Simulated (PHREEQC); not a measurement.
# Acid mine or pickling water: an equilibrium model

Model water analysis in mg/L, 80 °C, pH 3.54, pe 12:

```tsv
constituent	mg/L
Na	76.6
K	33.5
Ca	135
Mg	33.8
Cl	74.2
S(6) as SO4	600
Cd	8.97
B	2.17
Pb	0.518
```

Valence states are taken as typed.

The numbers come from PHREEQC with the ion-association model, wateq4f.dat.

### Question
Give the saturation index SI = log(IAP/K) of Pb(OH)2 (Pb(OH)2), Gypsum (CaSO4:2H2O), Epsomite (MgSO4:7H2O), Anglesite (PbSO4), before anything precipitates. Which could form?

### Answer
Pb(OH)2 -5.61; Gypsum -0.76; Epsomite -4.22; Anglesite -1.22. All of them are undersaturated. (pH 3.54.)

Constants without temperature data keep their 25 °C values here.

A positive SI says that a solid can form, not how fast.
